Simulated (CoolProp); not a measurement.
A simple Rankine cycle with 1-butene: condensing at 297.15 K, boiler at 3.36 MPa, turbine inlet 448.8 K, turbine efficiency 0.85, pump efficiency 0.8, no recuperator. Each further row changes one setting.

Values from CoolProp's reference Helmholtz-energy equation of state, Lemmon 2005. It is a short technical equation, of lower accuracy than the large ones.

```tsv
case	thermal efficiency (%)	net work (kJ/kg)	heat in (kJ/kg)	turbine exit temperature (K)	volume ratio over the turbine
as stated	17.3	100	577	364.0	12.6
turbine inlet 468.8 K	17.3	109	629	387.0	12.1
condensing temperature 289.15 K	18.6	111	596	357.1	16.0
boiler pressure 2.35 MPa	15.5	93.5	603	381.6	8.20
turbine efficiency 0.75	15.2	87.5	577	370.8	12.9
```
